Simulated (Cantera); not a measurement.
Standard-state values (1 bar) from the NASA 1993 polynomials, evaluated with Cantera. Values are per mole of reaction as written; species without (g) are pure solids or liquids, kept so even where they would boil at 1 bar.

8 H(g) + N2(g) + 2 NaCl → 2 Na + 2 NH4Cl, with ΔH° = -1551.0 kJ and ΔS° = -961.4 J/K at 300 K.

Problem. How far is the shortcut ΔG° ≈ ΔH°(300 K) − T·ΔS°(300 K) from the full temperature-dependent value at 450, 475, 500, 525, 550, 575, 600, 625, 650, 675 K?

Solution. 
```json
[
 {"T (K)": "450", "shortcut (kJ)": "-1118.3", "full (kJ)": "-1117.8", "difference (kJ)": "-0.5", "difference in log10 K": "0.06", "condensed phases": "NaCl(s), Na(l), NH4Cl(s)"},
 {"T (K)": "475", "shortcut (kJ)": "-1094.3", "full (kJ)": "-1094.0", "difference (kJ)": "-0.3", "difference in log10 K": "0.03", "condensed phases": "NaCl(s), Na(l), NH4Cl(s)"},
 {"T (K)": "500", "shortcut (kJ)": "-1070.2", "full (kJ)": "-1070.2", "difference (kJ)": "-0.1", "difference in log10 K": "0.01", "condensed phases": "NaCl(s), Na(l), NH4Cl(s)"},
 {"T (K)": "525", "shortcut (kJ)": "-1046.2", "full (kJ)": "-1046.3", "difference (kJ)": "0.1", "difference in log10 K": "-0.01", "condensed phases": "NaCl(s), Na(l), NH4Cl(s)"},
 {"T (K)": "550", "shortcut (kJ)": "-1022.2", "full (kJ)": "-1022.4", "difference (kJ)": "0.2", "difference in log10 K": "-0.02", "condensed phases": "NaCl(s), Na(l), NH4Cl(s)"},
 {"T (K)": "575", "shortcut (kJ)": "-998.1", "full (kJ)": "-998.4", "difference (kJ)": "0.3", "difference in log10 K": "-0.02", "condensed phases": "NaCl(s), Na(l), NH4Cl(s)"},
 {"T (K)": "600", "shortcut (kJ)": "-974.1", "full (kJ)": "-974.3", "difference (kJ)": "0.2", "difference in log10 K": "-0.02", "condensed phases": "NaCl(s), Na(l), NH4Cl(s)"},
 {"T (K)": "625", "shortcut (kJ)": "-950.0", "full (kJ)": "-950.2", "difference (kJ)": "0.2", "difference in log10 K": "-0.02", "condensed phases": "NaCl(s), Na(l), NH4Cl(s)"},
 {"T (K)": "650", "shortcut (kJ)": "-926.0", "full (kJ)": "-926.1", "difference (kJ)": "0.1", "difference in log10 K": "-0.01", "condensed phases": "NaCl(s), Na(l), NH4Cl(s)"},
 {"T (K)": "675", "shortcut (kJ)": "-902.0", "full (kJ)": "-901.9", "difference (kJ)": "0.0", "difference in log10 K": "0.00", "condensed phases": "NaCl(s), Na(l), NH4Cl(s)"}
]
```
The shortcut ignores heat capacities and the phase changes listed.
